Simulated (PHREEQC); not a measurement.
PHREEQC input (ion-association model, phreeqc.dat):

```
SOLUTION 1
  temp 50
  units mg/kgw
  pH 3.78
  pe 12
  Na 187
  K 323
  Ca 467
  Mg 34.6
  Cl 578 charge
  S(6) 1270 as SO4
  Li 0.161
  Br 9.16
END
```

Output (species under 1e-10 mol/kgw left out):

```
Initial solution 1.

-----------------------------Solution composition------------------------------

	Elements           Molality       Moles

	Br                1.146e-04   1.146e-04
	Ca                1.165e-02   1.165e-02
	Cl                1.636e-02   1.636e-02  Charge balance
	K                 8.260e-03   8.260e-03
	Li                2.320e-05   2.320e-05
	Mg                1.423e-03   1.423e-03
	Na                8.134e-03   8.134e-03
	S(6)              1.322e-02   1.322e-02

----------------------------Description of solution----------------------------

                                       pH  =   3.780
                                       pe  =  12.000
    Specific Conductance (µS/cm,  50°C)  = 6324
                        Density (g/cm³)  =   0.99046
                               Volume (L)  =   1.01253
                        Activity of water  =   0.999
                 Ionic strength (mol/kgw)  =   5.302e-02
                       Mass of water (kg)  =   1.000e+00
                 Total alkalinity (eq/kg)  =  -3.430e-04
                       Temperature (°C)  =  50.00
                  Electrical balance (eq)  =  -6.245e-17
 Percent error, 100*(Cat-|An|)/(Cat+|An|)  =  -0.00
                               Iterations  =   9
                                  Total H  = 1.110128e+02
                                  Total O  = 5.555910e+01

----------------------------Distribution of species----------------------------

                                               Log       Log       Log    mole V
   Species          Molality    Activity  Molality  Activity     Gamma  cm³/mol

   H+              1.963e-04   1.660e-04    -3.707    -3.780    -0.073      0.00
   OH-             4.120e-10   3.295e-10    -9.385    -9.482    -0.097     -3.50
   H2O             5.551e+01   9.991e-01     1.744    -0.000     0.000     18.23
Br            1.146e-04
   Br-             1.146e-04   9.104e-05    -3.941    -4.041    -0.100     25.33
Ca            1.165e-02
   Ca+2            8.535e-03   3.836e-03    -2.069    -2.416    -0.347    -17.54
   CaSO4           3.111e-03   3.149e-03    -2.507    -2.502     0.005      8.19
   CaHSO4+         6.467e-06   5.238e-06    -5.189    -5.281    -0.092     (0)
Cl            1.636e-02
   Cl-             1.636e-02   1.313e-02    -1.786    -1.882    -0.095     18.46
K             8.260e-03
   K+              7.943e-03   6.364e-03    -2.100    -2.196    -0.096      9.78
   KSO4-           3.173e-04   2.596e-04    -3.499    -3.586    -0.087     34.57
Li            2.320e-05
   Li+             2.281e-05   1.879e-05    -4.642    -4.726    -0.084     -1.77
   LiSO4-          3.908e-07   3.184e-07    -6.408    -6.497    -0.089     (0)
Mg            1.423e-03
   Mg+2            8.125e-04   3.750e-04    -3.090    -3.426    -0.336    -22.12
   MgSO4           6.107e-04   6.182e-04    -3.214    -3.209     0.005      6.53
Na            8.134e-03
   Na+             7.956e-03   6.475e-03    -2.099    -2.189    -0.089     -0.26
   NaSO4-          1.782e-04   1.458e-04    -3.749    -3.836    -0.087     14.24
S(6)          1.322e-02
   SO4-2           8.856e-03   3.883e-03    -2.053    -2.411    -0.358     17.01
   CaSO4           3.111e-03   3.149e-03    -2.507    -2.502     0.005      8.19
   MgSO4           6.107e-04   6.182e-04    -3.214    -3.209     0.005      6.53
   KSO4-           3.173e-04   2.596e-04    -3.499    -3.586    -0.087     34.57
   NaSO4-          1.782e-04   1.458e-04    -3.749    -3.836    -0.087     14.24
   HSO4-           1.402e-04   1.136e-04    -3.853    -3.945    -0.092     41.49
   CaHSO4+         6.467e-06   5.238e-06    -5.189    -5.281    -0.092     (0)
   LiSO4-          3.908e-07   3.184e-07    -6.408    -6.497    -0.089     (0)

------------------------------Saturation indices-------------------------------

  Phase               SI** log IAP   log K(323 K,   1 atm)

  Gypsum           -0.21     -4.83   -4.62  CaSO4:2H2O
  H2(g)           -31.67    -34.81   -3.14  H2
  H2O(g)           -0.92     -0.00    0.92  H2O
  Halite           -5.66     -4.07    1.59  NaCl
  O2(g)           -12.29    -15.32   -3.03  O2
  Sylvite          -5.09     -4.08    1.02  KCl

**For a gas, SI = log10(fugacity). Fugacity = pressure * phi / 1 atm.
  For ideal gases, phi = 1.
```

This is a speciation only: nothing precipitates in the calculation. Complexes and solids missing from the database can't appear. Constants without temperature data keep their 25 °C values here. Rows of some solids may be left out of the saturation table. Solids whose constants lack an enthalpy keep their 25 °C log K in the table.
